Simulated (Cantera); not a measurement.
Predominance diagram of Fe at 1175 K against the partial pressures of O2 and SO2 (log10, bar). Source: NASA polynomial tables (part measured, part estimated), evaluated in Cantera. Candidates: Fe(α), FeO(s), FeS(s), Fe2O3(s), Fe3O4(s). Only these pure phases compete in this equilibrium. FeO, FeS: taken at fixed stoichiometry.

### Question
Which phase is stable at these pairs, and which metal-bearing vapour leads over it? (-5.9, -7); (-14.5, -7); (-3.3, -4); (-13.7, -2); (0.1, 0); (-4.2, -2); (1, -4)

### Answer
| log p(O2) | log p(SO2) | phase | chief vapour | log p (bar) |
|---|---|---|---|---|
| -5.9 | -7 | Fe2O3(s) | FeO | -15.8 |
| -14.5 | -7 | FeO(s) | Fe | -12.1 |
| -3.3 | -4 | Fe2O3(s) | FeO | -16.4 |
| -13.7 | -2 | FeS(s) | Fe | -14.0 |
| 0.1 | 0 | Fe2O3(s) | FeO | -17.3 |
| -4.2 | -2 | Fe2O3(s) | FeO | -16.2 |
| 1 | -4 | Fe2O3(s) | FeO | -17.5 |
